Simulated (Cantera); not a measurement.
**Stirred combustor or abatement burner**

A perfectly stirred reactor is fed with 7.13 % C2H4, 19.5 % O2, 73.4 % N2, equivalence ratio 1.1, at 5.00 bar; it is adiabatic with a 398 K inlet, and is followed from long to short residence time, starting on the burning branch (τ in s: 0.047, 0.02, 0.0083, 0.0035, 0.0015, 0.00061, 0.00026, 0.00011, 4.5e-05, 1.9e-05, 8e-06, 3.4e-06).

Computed with Cantera and GRI-Mech 3.0 (53 species, 325 reactions). GRI-Mech 3.0 was tuned for natural gas; its chemistry of ethylene as a main component is partial and can be far from experiment.

```json
[
 {"τ (s)": "0.047", "T (K)": "2480", "x C2H4": "5.57e-7", "x O2": "0.00199", "x CH2O": "1.41e-7", "x HCO": "3.57e-8", "x HCN": "4.40e-7", "x NO": "0.00177"},
 {"τ (s)": "0.020", "T (K)": "2475", "x C2H4": "1.25e-6", "x O2": "0.00225", "x CH2O": "3.07e-7", "x HCO": "5.04e-8", "x HCN": "8.53e-7", "x NO": "0.00161"},
 {"τ (s)": "0.0083", "T (K)": "2466", "x C2H4": "2.75e-6", "x O2": "0.00277", "x CH2O": "6.45e-7", "x HCO": "8.58e-8", "x HCN": "1.49e-6", "x NO": "0.00140"},
 {"τ (s)": "0.0035", "T (K)": "2449", "x C2H4": "5.71e-6", "x O2": "0.00366", "x CH2O": "1.24e-6", "x HCO": "1.66e-7", "x HCN": "2.26e-6", "x NO": "0.00118"},
 {"τ (s)": "0.0015", "T (K)": "2422", "x C2H4": "1.12e-5", "x O2": "0.00503", "x CH2O": "2.21e-6", "x HCO": "3.42e-7", "x HCN": "3.03e-6", "x NO": "0.000973"},
 {"τ (s)": "0.00061", "T (K)": "2380", "x C2H4": "2.22e-5", "x O2": "0.00712", "x CH2O": "3.86e-6", "x HCO": "7.75e-7", "x HCN": "3.76e-6", "x NO": "0.000757"},
 {"τ (s)": "0.00026", "T (K)": "2325", "x C2H4": "4.20e-5", "x O2": "0.00972", "x CH2O": "6.46e-6", "x HCO": "1.72e-6", "x HCN": "4.41e-6", "x NO": "0.000564"},
 {"τ (s)": "0.00011", "T (K)": "2257", "x C2H4": "8.20e-5", "x O2": "0.0130", "x CH2O": "1.12e-5", "x HCO": "3.89e-6", "x HCN": "5.16e-6", "x NO": "0.000395"},
 {"τ (s)": "4.5e-5", "T (K)": "2173", "x C2H4": "0.000176", "x O2": "0.0173", "x CH2O": "2.13e-5", "x HCO": "9.22e-6", "x HCN": "6.36e-6", "x NO": "0.000255"},
 {"τ (s)": "1.9e-5", "T (K)": "2075", "x C2H4": "0.000425", "x O2": "0.0237", "x CH2O": "4.59e-5", "x HCO": "2.20e-5", "x HCN": "8.32e-6", "x NO": "0.000148"},
 {"τ (s)": "8.0e-6", "T (K)": "1881", "x C2H4": "0.00192", "x O2": "0.0425", "x CH2O": "0.000170", "x HCO": "6.20e-5", "x HCN": "1.02e-5", "x NO": "3.89e-5"},
 {"τ (s)": "3.4e-6", "T (K)": "398", "x C2H4": "0.0713", "x O2": "0.195", "x CH2O": "<1e-12", "x HCO": "<1e-12", "x HCN": "<1e-12", "x NO": "<1e-12"}
]
```
x: mole fraction; the columns are a selection and need not sum to one.
